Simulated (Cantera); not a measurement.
A perfectly stirred reactor is fed with C₂H₆ : O₂ : N₂ = 1 : 6.03 : 22.7 (molar parts), at 3750 Torr; it is adiabatic with a 625 K inlet, and is followed from long to short residence time, starting on the burning branch (τ in s: 0.29, 0.087, 0.026, 0.0079, 0.0024, 0.00072, 0.00022, 6.6e-05, 2e-05).

Detailed kinetics in Cantera: GRI-Mech 3.0 (53 species, 325 reactions).

Problem. Predict: blow-out, bracketed by the residence times tried; x(C₂H₆) at τ = 0.290 s; x(O₂) at τ = 0.290 s; x(C₂H₂) at τ = 0.290 s; x(OH) at τ = 0.290 s; x(CO) at τ = 0.290 s; x(C₂H₆) at τ = 2.40 ms; x(O₂) at τ = 2.40 ms; x(C₂H₂) at τ = 2.40 ms; x(OH) at τ = 2.40 ms; x(CO) at τ = 2.40 ms.

Solution. 
```
Property                                                                       Value
------------------------------------------------  ----------------------------------
blow-out, bracketed by the residence times tried  burning at 66.0 µs, out at 20.0 µs
x(C₂H₆) at τ = 0.290 s                                                       1.21e-7
x(O₂) at τ = 0.290 s                                                          0.0834
x(C₂H₂) at τ = 0.290 s                                                       3.65e-7
x(OH) at τ = 0.290 s                                                        0.000748
x(CO) at τ = 0.290 s                                                         9.39e-5
x(C₂H₆) at τ = 2.40 ms                                                       6.31e-6
x(O₂) at τ = 2.40 ms                                                          0.0839
x(C₂H₂) at τ = 2.40 ms                                                       6.61e-6
x(OH) at τ = 2.40 ms                                                         0.00187
x(CO) at τ = 2.40 ms                                                         0.00145
```
